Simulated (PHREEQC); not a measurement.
PHREEQC input (ion-association model, phreeqc.dat):

```
SOLUTION 1
  temp 50
  units mol/kgw
  pH 7 charge
  K 0.03224
  Si 0.00082
  P 0.01
END
```

Output (species under 1e-10 mol/kgw left out):

```
Initial solution 1.

-----------------------------Solution composition------------------------------

	Elements           Molality       Moles

	K                 3.224e-02   3.224e-02
	P                 1.000e-02   1.000e-02
	Si                8.200e-04   8.200e-04

----------------------------Description of solution----------------------------

                                       pH  =  11.135      Charge balance
                                       pe  =   4.000
    Specific Conductance (µS/cm,  50°C)  = 7366
                        Density (g/cm³)  =   0.99015
                               Volume (L)  =   1.01242
                        Activity of water  =   0.999
                 Ionic strength (mol/kgw)  =   4.620e-02
                       Mass of water (kg)  =   1.000e+00
                 Total alkalinity (eq/kg)  =   2.224e-02
                       Temperature (°C)  =  50.00
                  Electrical balance (eq)  =   9.541e-18
 Percent error, 100*(Cat-|An|)/(Cat+|An|)  =   0.00
                               Iterations  =  11
                                  Total H  = 1.110319e+02
                                  Total O  = 5.555871e+01

----------------------------Distribution of species----------------------------

                                               Log       Log       Log    mole V
   Species          Molality    Activity  Molality  Activity     Gamma  cm³/mol

   OH-             9.216e-03   7.458e-03    -2.035    -2.127    -0.092     -3.53
   H2O             5.551e+01   9.991e-01     1.744    -0.000     0.000     18.23
K             3.224e-02
   K+              3.203e-02   2.596e-02    -1.494    -1.586    -0.091      9.76
   KHPO4-          2.140e-04   1.768e-04    -3.670    -3.753    -0.083     36.94
P             1.000e-02
   HPO4-2          7.617e-03   3.493e-03    -2.118    -2.457    -0.339      6.31
   PO4-3           2.169e-03   3.405e-04    -2.664    -3.468    -0.804    -24.12
   KHPO4-          2.140e-04   1.768e-04    -3.670    -3.753    -0.083     36.94
   H2PO4-          4.387e-07   3.625e-07    -6.358    -6.441    -0.083     32.81
Si            8.200e-04
   H3SiO4-         7.557e-04   6.152e-04    -3.122    -3.211    -0.089     28.32
   H2SiO4-2        4.987e-05   2.324e-05    -4.302    -4.634    -0.332     (0)
   H4SiO4          1.438e-05   1.453e-05    -4.842    -4.838     0.005     50.51

------------------------------Saturation indices-------------------------------

  Phase               SI** log IAP   log K(323 K,   1 atm)

  Chalcedony       -1.55     -4.84   -3.28  SiO2
  H2(g)           -30.38    -33.52   -3.14  H2
  H2O(g)           -0.92     -0.00    0.92  H2O
  O2(g)           -14.87    -17.90   -3.03  O2
  Quartz           -1.20     -4.84   -3.64  SiO2
  SiO2(a)          -2.31     -4.84   -2.52  SiO2

**For a gas, SI = log10(fugacity). Fugacity = pressure * phi / 1 atm.
  For ideal gases, phi = 1.
```

This is a speciation only: nothing precipitates in the calculation. Away from 25 °C the constants follow the database's enthalpies or fits; those with neither stay at their 25 °C values. Rows of some solids may be left out of the saturation table. The pe isn't typed and stays at its default of 4, so the indices of metals, sulfur and redox gases mean little. Solids whose constants lack an enthalpy keep their 25 °C log K in the table.
